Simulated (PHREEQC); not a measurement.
Part of a PHREEQC output (ion-association model, phreeqc.dat) (species under 1e-09 mol/kgw left out):

```
Initial solution 1.

-----------------------------Solution composition------------------------------

	Elements           Molality       Moles

	C(4)              2.662e-04   2.662e-04  Equilibrium with CO2(g)
	Cl                9.100e-03   9.100e-03
	F                 8.100e-02   8.100e-02
	K                 6.400e-03   6.400e-03
	Na                9.010e-02   9.010e-02
	P                 6.400e-03   6.400e-03

----------------------------Description of solution----------------------------

                                       pH  =   5.599      Charge balance
                                       pe  =   4.000
    Specific Conductance (µS/cm,  45°C)  = 12501
                        Density (g/cm³)  =   0.99463
                               Volume (L)  =   1.01024
                        Activity of water  =   0.997
                 Ionic strength (mol/kgw)  =   9.454e-02
                       Mass of water (kg)  =   1.000e+00
                 Total alkalinity (eq/kg)  =  -4.455e-14
                       Total CO2 (mol/kg)  =   2.662e-04
                       Temperature (°C)  =  45.00
                  Electrical balance (eq)  =   1.810e-13
 Percent error, 100*(Cat-|An|)/(Cat+|An|)  =   0.00
                               Iterations  =  14
                                  Total H  = 1.110253e+02
                                  Total O  = 5.553241e+01

----------------------------Distribution of species----------------------------

                                               Log       Log       Log    mole V
   Species          Molality    Activity  Molality  Activity     Gamma  cm³/mol

   H+              3.061e-06   2.518e-06    -5.514    -5.599    -0.085      0.00
   OH-             2.105e-08   1.597e-08    -7.677    -7.797    -0.120     -3.36
   H2O             5.551e+01   9.968e-01     1.744    -0.001     0.000     18.19
C(4)          2.662e-04
   CO2             2.094e-04   2.140e-04    -3.679    -3.670     0.009     35.41
   HCO3-           5.538e-05   4.349e-05    -4.257    -4.362    -0.105     26.10
   NaHCO3          1.476e-06   1.509e-06    -5.831    -5.821     0.009      1.80
   NaCO3-          4.654e-09   3.617e-09    -8.332    -8.442    -0.109      0.75
   CO3-2           2.892e-09   1.100e-09    -8.539    -8.958    -0.420     -3.83
   (CO2)2          1.482e-09   1.514e-09    -8.829    -8.820     0.009     70.81
Cl            9.100e-03
   Cl-             9.100e-03   6.949e-03    -2.041    -2.158    -0.117     18.58
F             8.100e-02
   F-              7.818e-02   5.932e-02    -1.107    -1.227    -0.120     -1.10
   NaF             2.291e-03   2.341e-03    -2.640    -2.631     0.009      7.85
   HF              3.186e-04   3.256e-04    -3.497    -3.487     0.009     13.21
   HF2-            1.063e-04   8.262e-05    -3.973    -4.083    -0.109     22.89
K             6.400e-03
   K+              6.398e-03   4.871e-03    -2.194    -2.312    -0.118      9.75
   KHPO4-          1.567e-06   1.231e-06    -5.805    -5.910    -0.105     37.36
Na            9.010e-02
   Na+             8.779e-02   6.859e-02    -1.057    -1.164    -0.107     -0.32
   NaF             2.291e-03   2.341e-03    -2.640    -2.631     0.009      7.85
   NaHPO4-         2.207e-05   1.733e-05    -4.656    -4.761    -0.105     41.72
   NaHCO3          1.476e-06   1.509e-06    -5.831    -5.821     0.009      1.80
   NaCO3-          4.654e-09   3.617e-09    -8.332    -8.442    -0.109      0.75
P             6.400e-03
   H2PO4-          6.025e-03   4.732e-03    -2.220    -2.325    -0.105     33.13
   HPO4-2          3.496e-04   1.296e-04    -3.456    -3.887    -0.431      7.01
   NaHPO4-         2.207e-05   1.733e-05    -4.656    -4.761    -0.105     41.72
   H3PO4           2.146e-06   2.193e-06    -5.668    -5.659     0.009     48.25
   KHPO4-          1.567e-06   1.231e-06    -5.805    -5.910    -0.105     37.36

------------------------------Saturation indices-------------------------------

  Phase               SI** log IAP   log K(318 K,   1 atm)

  CO2(g)           -2.00     -3.67   -1.67  CO2	 Pressure   0.0 atm, phi 1.000
  H2(g)           -19.30    -22.43   -3.13  H2
  H2O(g)           -1.03     -0.00    1.03  H2O
  Halite           -4.91     -3.32    1.59  NaCl
  O2(g)           -38.47    -41.48   -3.01  O2
  Sylvite          -5.46     -4.47    0.99  KCl

**For a gas, SI = log10(fugacity). Fugacity = pressure * phi / 1 atm.
  For ideal gases, phi = 1.
```

Q: What share of the F does its main species hold, and what mean charge does dissolved F carry?

A: F- holds 97 % of the F; over all its species the charge per F is -0.97.

This is a speciation only: nothing precipitates in the calculation. Species that the database lacks are ignored. Constants without temperature data keep their 25 °C values here. Rows of some solids may be left out of the saturation table. The pe isn't typed and stays at its default of 4, so the indices of metals, sulfur and redox gases mean little. Solids whose constants lack an enthalpy keep their 25 °C log K in the table.
